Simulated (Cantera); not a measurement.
A perfectly stirred reactor is fed with C2H4 : O2 : N2 : H2 = 1 : 6.25 : 23.5 : 1.5 (molar parts), equivalence ratio 0.60, at 1000000 Pa; it is adiabatic with a 425 K inlet, and is followed from long to short residence time, starting on the burning branch (τ in s: 0.073, 0.031, 0.014, 0.0059, 0.0025, 0.0011, 0.00047, 0.0002, 8.8e-05).

Computed with Cantera and GRI-Mech 3.0 (53 species, 325 reactions). GRI-Mech 3.0 was tuned for natural gas; its chemistry of ethylene as a main component is partial and can be far from experiment.

**Question.** Predict: blow-out, bracketed by the residence times tried; x(C2H4) at τ = 73.0 ms; x(O2) at τ = 73.0 ms; x(OH) at τ = 73.0 ms; x(C2H4) at τ = 2.50 ms; x(O2) at τ = 2.50 ms; x(OH) at τ = 2.50 ms; x(C2H) at τ = 2.50 ms.

**Answer.** 
* **blow-out, bracketed by the residence times tried**: burning at 88.0 µs, the shortest tried
* **x(C2H4) at τ = 73.0 ms**: 1.27e-6
* **x(O2) at τ = 73.0 ms**: 0.0792
* **x(OH) at τ = 73.0 ms**: 0.000684
* **x(C2H4) at τ = 2.50 ms**: 1.75e-5
* **x(O2) at τ = 2.50 ms**: 0.0795
* **x(OH) at τ = 2.50 ms**: 0.00128
* **x(C2H) at τ = 2.50 ms**: 1.23e-8
